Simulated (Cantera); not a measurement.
An adiabatic, constant-pressure homogeneous reactor starts with 3.86 % C2H4, 20.2 % O2, 75.9 % N2, at 1573 K and 750 Torr.

Computed with Cantera and GRI-Mech 3.0 (53 species, 325 reactions). GRI-Mech 3.0 was tuned for natural gas; its chemistry of ethylene as a main component is partial and can be far from experiment.

x: mole fraction; the columns are a selection and need not sum to one.

```json
[
 {"t (s)": "8.00e-6", "T (K)": "1573", "x C2H4": "0.0385", "x O2": "0.202", "x CH4": "9.22e-9", "x C2H2": "1.01e-5", "x NO": "<1e-12", "x CO2": "2.41e-10"},
 {"t (s)": "1.80e-5", "T (K)": "1574", "x C2H4": "0.0381", "x O2": "0.202", "x CH4": "…", "x C2H2": "…", "x NO": "3.40e-12", "x CO2": "…"},
 {"t (s)": "4.04e-5", "T (K)": "2198", "x C2H4": "<1e-12", "x O2": "0.0979", "x CH4": "2.15e-10", "x C2H2": "4.44e-11", "x NO": "1.07e-5", "x CO2": "0.0250"},
 {"t (s)": "9.09e-5", "T (K)": "2322", "x C2H4": "<1e-12", "x O2": "0.0875", "x CH4": "<1e-12", "x C2H2": "<1e-12", "x NO": "8.79e-5", "x CO2": "0.0462"},
 {"t (s)": "0.000204", "T (K)": "2463", "x C2H4": "<1e-12", "x O2": "0.0873", "x CH4": "<1e-12", "x C2H2": "<1e-12", "x NO": "0.000348", "x CO2": "0.0521"},
 {"t (s)": "0.000460", "T (K)": "2582", "x C2H4": "<1e-12", "x O2": "0.0865", "x CH4": "<1e-12", "x C2H2": "<1e-12", "x NO": "0.00111", "x CO2": "0.0586"},
 {"t (s)": "0.00103", "T (K)": "2621", "x C2H4": "<1e-12", "x O2": "0.0855", "x CH4": "<1e-12", "x C2H2": "<1e-12", "x NO": "0.00285", "x CO2": "0.0612"},
 {"t (s)": "0.00232", "T (K)": "2618", "x C2H4": "<1e-12", "x O2": "0.0839", "x CH4": "<1e-12", "x C2H2": "<1e-12", "x NO": "0.00619", "x CO2": "0.0614"},
 {"t (s)": "0.00522", "T (K)": "2612", "x C2H4": "<1e-12", "x O2": "0.0815", "x CH4": "<1e-12", "x C2H2": "<1e-12", "x NO": "0.0112", "x CO2": "0.0617"},
 {"t (s)": "0.0117", "T (K)": "2607", "x C2H4": "<1e-12", "x O2": "0.0796", "x CH4": "<1e-12", "x C2H2": "<1e-12", "x NO": "0.0153", "x CO2": "0.0618"},
 {"t (s)": "0.0264", "T (K)": "2606", "x C2H4": "<1e-12", "x O2": "0.0791", "x CH4": "<1e-12", "x C2H2": "<1e-12", "x NO": "0.0164", "x CO2": "0.0619"},
 {"t (s)": "0.0594", "T (K)": "2606", "x C2H4": "<1e-12", "x O2": "0.0791", "x CH4": "<1e-12", "x C2H2": "<1e-12", "x NO": "0.0164", "x CO2": "0.0619"},
 {"t (s)": "0.133", "T (K)": "2606", "x C2H4": "<1e-12", "x O2": "0.0791", "x CH4": "<1e-12", "x C2H2": "<1e-12", "x NO": "0.0164", "x CO2": "0.0619"},
 {"t (s)": "0.300", "T (K)": "2606", "x C2H4": "<1e-12", "x O2": "0.0791", "x CH4": "<1e-12", "x C2H2": "<1e-12", "x NO": "0.0164", "x CO2": "0.0619"}
]
```

Problem. Complete the blanks.

Solution. 
- 1.80e-5, x CH4: 2.37e-6
- 1.80e-5, x C2H2: 4.96e-5
- 1.80e-5, x CO2: 8.46e-7
